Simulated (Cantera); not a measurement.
**Thermal oxidation and active oxidation of silicon: Si + O2 + N2 + H2O**

Input: 1 mol Si, 0.77 mol O2, a varied amount of N2, 0.37 mol H2O, equilibrated at 2.30 bar.

Method: chemical equilibrium by Gibbs-energy minimisation in Cantera with the NASA 1993 tables (ideal gas, pure condensed phases). Candidate condensed phases: H2O, Si, SiO2, Si2N2O, Si3N4; 35 gas species. N2 is the only nitrogen source here; it is nearly inert below about 1500 K, so the nitride shown seldom forms there in practice. Mutual solubility and eutectic melting of coexisting phases are not modelled. The tables hold silica as quartz up to 1696 K and as liquid above; real silica turns to tridymite and cristobalite and melts near 1996 K. Gases not in the tables: Si(OH)4. Kinetics and transport are ignored.

Stable condensed phases:

```
T in K \ n(N2) in mol
         5.2 7.1 9.9  14  19  26  36  50  69  95 130 180
   2075    A   A   A   A   A   A   A   A   A   A   A   A
   1975    B   B   A   A   A   A   A   A   A   A   A   A
   1875    B   B   B   B   B   B   B   A   A   A   A   A
   1775    B   B   B   B   B   B   B   B   B   B   B   B
   1675    B   B   B   B   B   B   B   B   B   B   B   B
   1575    B   B   B   B   B   B   B   B   B   B   B   B
   1475    B   B   B   B   B   B   B   B   B   B   B   B
   1375    B   B   B   B   B   B   B   B   B   B   B   B
   1275    B   B   B   B   B   B   B   B   B   B   B   B
   1175    B   B   B   B   B   B   B   B   B   B   B   B
```

A: SiO2; B: SiO2 + Si2N2O.
